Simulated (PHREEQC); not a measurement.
Part of a PHREEQC output (ion-association model, wateq4f.dat) (species under 1e-09 mol/kgw left out):

```
Initial solution 1.

-----------------------------Solution composition------------------------------

	Elements           Molality       Moles

	K                 1.500e-01   1.500e-01
	N(5)              1.500e-01   1.500e-01
	Ni                3.100e-03   3.100e-03
	S(6)              3.100e-03   3.100e-03

----------------------------Description of solution----------------------------

                                       pH  =   5.983      Charge balance
                                       pe  =   4.000
                        Activity of water  =   0.995
                 Ionic strength (mol/kgw)  =   1.599e-01
                       Mass of water (kg)  =   1.000e+00
                 Total alkalinity (eq/kg)  =   2.360e-17
                       Temperature (°C)  =  59.00
                  Electrical balance (eq)  =  -3.730e-17
 Percent error, 100*(Cat-|An|)/(Cat+|An|)  =  -0.00
                               Iterations  =   5
                                  Total H  = 1.110124e+02
                                  Total O  = 5.596862e+01

----------------------------Distribution of species----------------------------

                                               Log       Log       Log    mole V
   Species          Molality    Activity  Molality  Activity     Gamma  cm³/mol

   H+              1.305e-06   1.039e-06    -5.884    -5.983    -0.099      0.00
   OH-             1.185e-07   8.423e-08    -6.926    -7.075    -0.148     (0)
   H2O             5.551e+01   9.948e-01     1.744    -0.002     0.000     18.31
K             1.500e-01
   K+              1.490e-01   1.065e-01    -0.827    -0.973    -0.146     (0)
   KSO4-           9.966e-04   7.447e-04    -3.001    -3.128    -0.127     (0)
N(5)          1.500e-01
   NO3-            1.500e-01   1.049e-01    -0.824    -0.979    -0.155     (0)
Ni            3.100e-03
   Ni+2            2.970e-03   9.013e-04    -2.527    -3.045    -0.518     (0)
   NiSO4           1.287e-04   1.336e-04    -3.890    -3.874     0.016     (0)
   NiOH+           1.372e-06   1.018e-06    -5.863    -5.992    -0.129     (0)
   Ni(SO4)2-2      1.063e-08   3.225e-09    -7.974    -8.492    -0.518     (0)
S(6)          3.100e-03
   SO4-2           1.974e-03   5.845e-04    -2.705    -3.233    -0.529     (0)
   KSO4-           9.966e-04   7.447e-04    -3.001    -3.128    -0.127     (0)
   NiSO4           1.287e-04   1.336e-04    -3.890    -3.874     0.016     (0)
   HSO4-           1.852e-07   1.354e-07    -6.732    -6.868    -0.136     (0)
   Ni(SO4)2-2      1.063e-08   3.225e-09    -7.974    -8.492    -0.518     (0)

------------------------------Saturation indices-------------------------------

  Phase               SI** log IAP   log K(332 K,   1 atm)

  Bunsenite        -1.74      8.92   10.66  NiO
  H2(g)           -19.97    -23.25   -3.28  H2
  H2O(g)           -0.72     -0.00    0.72  H2O
  Morenosite       -4.15     -6.29   -2.14  NiSO4:7H2O
  Ni(OH)2          -4.17      8.92   13.08  Ni(OH)2
  Ni4(OH)6SO4     -11.53     20.47   32.00  Ni4(OH)6SO4
  O2(g)           -32.98    -36.04   -3.06  O2
  Retgersite       -4.33     -6.29   -1.96  NiSO4:6H2O

**For a gas, SI = log10(fugacity). Fugacity = pressure * phi / 1 atm.
  For ideal gases, phi = 1.
```

What share of the S does its main species hold, and what mean charge does dissolved S carry?

SO4-2 holds 64 % of the S; over all its species the charge per S is -1.60.

This is a speciation only: nothing precipitates in the calculation. Constants without temperature data keep their 25 °C values here. Rows of some solids may be left out of the saturation table. The pe isn't typed and stays at its default of 4, so the indices of metals, sulfur and redox gases mean little. Solids whose constants lack an enthalpy keep their 25 °C log K in the table.
